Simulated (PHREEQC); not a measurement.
PHREEQC input (ion-association model, wateq4f.dat):

```
SOLUTION 1
  temp 47
  units mmol/kgw
  pH 7 charge
  Cl 4.2
  Fe(3) 1.4
  As(5) 0.035
  C(4) 1.6
  Na 1.6
END
```

Output (species under 1e-08 mol/kgw left out):

```
Initial solution 1.

-----------------------------Solution composition------------------------------

	Elements           Molality       Moles

	As(5)             3.500e-05   3.500e-05
	C(4)              1.600e-03   1.600e-03
	Cl                4.200e-03   4.200e-03
	Fe(3)             1.400e-03   1.400e-03
	Na                1.600e-03   1.600e-03

----------------------------Description of solution----------------------------

                                       pH  =   3.302      Charge balance
                                       pe  =   4.000
                        Activity of water  =   1.000
                 Ionic strength (mol/kgw)  =   4.984e-03
                       Mass of water (kg)  =   1.000e+00
                 Total alkalinity (eq/kg)  =  -1.235e-03
                       Total CO2 (mol/kg)  =   1.600e-03
                       Temperature (°C)  =  47.00
                  Electrical balance (eq)  =   4.557e-12
 Percent error, 100*(Cat-|An|)/(Cat+|An|)  =   0.00
                               Iterations  =   8
                                  Total H  = 1.110151e+02
                                  Total O  = 5.551166e+01

----------------------------Distribution of species----------------------------

                                               Log       Log       Log    mole V
   Species          Molality    Activity  Molality  Activity     Gamma  cm³/mol

   H+              5.353e-04   4.984e-04    -3.271    -3.302    -0.031      0.00
   H2O             5.551e+01   9.998e-01     1.744    -0.000     0.000     18.21
As(5)         3.500e-05
   H2AsO4-         3.148e-05   2.909e-05    -4.502    -4.536    -0.034     (0)
   H3AsO4          3.515e-06   3.519e-06    -5.454    -5.454     0.000     (0)
C(4)          1.600e-03
   CO2             1.598e-03   1.600e-03    -2.796    -2.796     0.000     (0)
   HCO3-           1.788e-06   1.656e-06    -5.748    -5.781    -0.033     (0)
Cl            4.200e-03
   Cl-             4.197e-03   3.875e-03    -2.377    -2.412    -0.035     (0)
   FeCl+2          3.277e-06   2.405e-06    -5.485    -5.619    -0.134     (0)
   FeCl2+          2.353e-08   2.175e-08    -7.628    -7.663    -0.034     (0)
Fe(3)         1.400e-03
   Fe(OH)2+        7.245e-04   6.710e-04    -3.140    -3.173    -0.033     (0)
   FeOH+2          6.327e-04   4.644e-04    -3.199    -3.333    -0.134     (0)
   Fe+3            2.039e-05   1.073e-05    -4.690    -4.969    -0.279     (0)
   Fe2(OH)2+4      8.790e-06   2.490e-06    -5.056    -5.604    -0.548     (0)
   FeCl+2          3.277e-06   2.405e-06    -5.485    -5.619    -0.134     (0)
   Fe(OH)3         4.231e-07   4.235e-07    -6.374    -6.373     0.000     (0)
   Fe3(OH)4+5      3.783e-07   5.270e-08    -6.422    -7.278    -0.856     (0)
   FeCl2+          2.353e-08   2.175e-08    -7.628    -7.663    -0.034     (0)
Na            1.600e-03
   Na+             1.600e-03   1.480e-03    -2.796    -2.830    -0.034     (0)

------------------------------Saturation indices-------------------------------

  Phase               SI** log IAP   log K(320 K,   1 atm)

  As2O5(cr)       -18.75    -10.91    7.85  As2O5
  CO2(g)           -1.11     -2.80   -1.69  CO2
  Fe(OH)2.7Cl.3     6.26      3.22   -3.04  Fe(OH)2.7Cl0.3
  Fe(OH)3(a)        0.05      4.94    4.89  Fe(OH)3
  Goethite          6.67      4.94   -1.73  FeOOH
  H2(g)           -14.60    -17.84   -3.24  H2
  H2O(g)           -0.98     -0.00    0.98  H2O
  Halite           -6.87     -5.24    1.63  NaCl
  Hematite         15.44      9.88   -5.56  Fe2O3
  Maghemite         3.49      9.88    6.39  Fe2O3
  Nahcolite        -8.25     -8.61   -0.36  NaHCO3
  Natron          -17.81    -18.33   -0.52  Na2CO3:10H2O
  O2(g)           -47.06    -50.08   -3.02  O2
  Scorodite        -1.20    -21.45  -20.25  FeAsO4:2H2O
  Thermonatrite   -18.31    -18.33   -0.02  Na2CO3:H2O
  Trona           -25.23    -26.94   -1.70  NaHCO3:Na2CO3:2H2O

**For a gas, SI = log10(fugacity). Fugacity = pressure * phi / 1 atm.
  For ideal gases, phi = 1.
```

Precipitation was switched off in this run. Saturation is exceeded, for instance for Hematite (slow to form), Goethite (slow to form); the values hold only as long as no solid forms. The database's scorodite may be far more soluble than the real mineral, and it has no iron arsenate complexes; the constant wasn't checked at its source. At this temperature some constants are extrapolated from 25 °C, and those without enthalpy data are left unchanged. Rows of some solids may be left out of the saturation table. The pe isn't typed and stays at its default of 4, so the indices of metals, sulfur and redox gases mean little. Solids whose constants lack an enthalpy keep their 25 °C log K in the table.
